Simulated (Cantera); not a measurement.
A closed system holds: 1 mol CHF3, 0.66 mol HCl, 1 mol H2, at 100000 Pa.

These are equilibrium values from Cantera (NASA tables, ideal gas, pure condensed phases), not measurements of a reactor. Candidate condensed phases: C, C6H6, C7H8, C8H18; 118 gas species. The numbers say what is thermodynamically allowed, not how fast it happens. All values below are at 2500 °C.

Base state: HF 0.793, HCl 0.127, Cl 0.0475, H2 0.0190, H 0.0103, F 0.00170, C2H2 (acetylene) 0.000579, CF 0.000117 (mole fractions); condensed: C(graphite).

Problem. What changes in the equilibrium state with this change: H2 from 1 to 0.13 mol?

Solution. 
```json
[
 {"species": "HF", "before": "0.793", "after": "0.593"},
 {"species": "Cl", "before": "0.0475", "after": "0.195"},
 {"species": "CF2", "before": "5.81e-5", "after": "0.108"},
 {"species": "HCl", "before": "0.127", "after": "0.00908"},
 {"species": "CF4", "before": "2.93e-9", "after": "0.0102"},
 {"species": "H2", "before": "0.0190", "after": "5.71e-6"},
 {"species": "H", "before": "0.0103", "after": "0.000178"},
 {"species": "F", "before": "0.00170", "after": "0.0732"},
 {"species": "CClF3", "before": "<1e-9", "after": "0.000119"},
 {"species": "CF3", "before": "4.88e-8", "after": "0.00392"},
 {"species": "C2H2 (acetylene)", "before": "0.000579", "after": "1.74e-7"},
 {"species": "C2F2", "before": "1.62e-8", "after": "3.02e-5"},
 {"species": "C(graphite), mol", "before": "0.994", "after": "0.593"}
]
```
Gases not in the tables: C2F6 and larger saturated fluorocarbons.
